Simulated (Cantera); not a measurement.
An adiabatic, constant-pressure homogeneous reactor starts with C2H4 : O2 : N2 = 1 : 4.11 : 12.7 (molar parts), equivalence ratio 0.73, at 1573 K and 2.30 bar. Integrator tolerance rtol = 1e-08.

Cantera simulation using GRI-Mech 3.0 (53 species, 325 reactions); the numbers are that mechanism's predictions, not measurements. GRI-Mech 3.0 was tuned for natural gas; its chemistry of ethylene as a main component is partial and can be far from experiment.

Question: What does this change do: pressure from 2.30 bar to 1.30 bar?

Answer: 
```tsv
quantity	before	after
time of steepest temperature rise	12.0 µs	20.1 µs
temperature at 1.00 s	2852 K	2810 K
equilibrium temperature	2852 K	2810 K
x(C2H4) at 1.00 s	<1e-12 (gas-phase equilibrium <1e-12)	<1e-12 (gas-phase equilibrium <1e-12)
x(O2) at 1.00 s	0.0618 (gas-phase equilibrium 0.0618)	0.0629 (gas-phase equilibrium 0.0629)
x(C2H6) at 1.00 s	<1e-12 (gas-phase equilibrium <1e-12)	<1e-12 (gas-phase equilibrium <1e-12)
x(CH4) at 1.00 s	<1e-12 (gas-phase equilibrium <1e-12)	<1e-12 (gas-phase equilibrium <1e-12)
x(N2O) at 1.00 s	1.57e-6 (gas-phase equilibrium 1.57e-6)	1.12e-6 (gas-phase equilibrium 1.12e-6)
x(C2H2) at 1.00 s	<1e-12 (gas-phase equilibrium <1e-12)	<1e-12 (gas-phase equilibrium <1e-12)
x(CH2O) at 1.00 s	2.10e-10 (gas-phase equilibrium 2.10e-10)	1.39e-10 (gas-phase equilibrium 1.39e-10)
```
